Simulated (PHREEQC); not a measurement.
# Copper plating or etch bath: an equilibrium model

Make-up at 25 °C: 0.0036 mol/kgw Cu(NO3)2, 0.00066 mol/kgw HBF4 and 0.21 mol/kgw FeCl3. Closed to the air; pH follows from the charge balance.

The numbers come from PHREEQC with the ion-association model, phreeqc.dat.

Task: Give the saturation index SI = log(IAP/K) of Hematite (Fe2O3), Goethite (FeOOH), Fe(OH)3(a) (Fe(OH)3), before anything precipitates. Which could form?

Result: Hematite +9.96; Goethite +3.98; Fe(OH)3(a) -1.92. Supersaturated: Hematite, Goethite. (pH 1.85.)

Real BF4- forms and hydrolyses slowly; the run takes it at equilibrium. Fluoro complexes past AlF4- and FeF3 are missing from the database.

A positive SI says that a solid can form, not how fast.
